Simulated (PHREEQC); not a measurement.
# Arsenic or selenium liquor

Consider water at 25 °C with 0.0015 mol H3AsO3, 0.00082 mol NaOH and 0.078 mol NaCl per kg of water. Closed to the air; pH follows from the charge balance.

The numbers come from PHREEQC with the ion-association model, wateq4f.dat.

No solid was allowed to form.

What pH does the model give?

pH 9.11.

In which forms is As present?

H2AsO3- 54 %, H3AsO3 46 % of the As.

Species that the database lacks are ignored.
